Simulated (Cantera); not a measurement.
An adiabatic, constant-volume homogeneous reactor starts with CH4 : O2 : N2 = 1 : 1 : 3.76 (molar parts), at 1400 K and 2.60 bar. Integrator tolerance rtol = 1e-08.

Model: GRI-Mech 3.0 (53 species, 325 reactions), integrated in Cantera.

Problem. What does this change do: pressure from 2.60 bar to 0.400 bar?

Solution. 
| quantity | before | after |
|---|---|---|
| time of steepest temperature rise | 2.17 ms | 8.98 ms |
| temperature at 5.00 s | 2727 K | 2644 K |
| equilibrium temperature | 2727 K | 2644 K |
| x(CH4) at 5.00 s | 2.02e-10 (gas-phase equilibrium 2.27e-10) | 5.75e-12 (gas-phase equilibrium 6.47e-12) |
| x(O2) at 5.00 s | 2.95e-5 (gas-phase equilibrium 2.95e-5) | 9.75e-5 (gas-phase equilibrium 9.75e-5) |
| x(H) at 5.00 s | 0.0103 (gas-phase equilibrium 0.0103) | 0.0192 (gas-phase equilibrium 0.0192) |
| x(C2H) at 5.00 s | <1e-12 (gas-phase equilibrium <1e-12) | <1e-12 (gas-phase equilibrium <1e-12) |
| x(H2) at 5.00 s | 0.159 (gas-phase equilibrium 0.159) | 0.155 (gas-phase equilibrium 0.155) |
| x(H2O2) at 5.00 s | 1.89e-8 (gas-phase equilibrium 1.89e-8) | 1.11e-8 (gas-phase equilibrium 1.11e-8) |
| x(CH2CO) at 5.00 s | <1e-12 (gas-phase equilibrium <1e-12) | <1e-12 (gas-phase equilibrium <1e-12) |
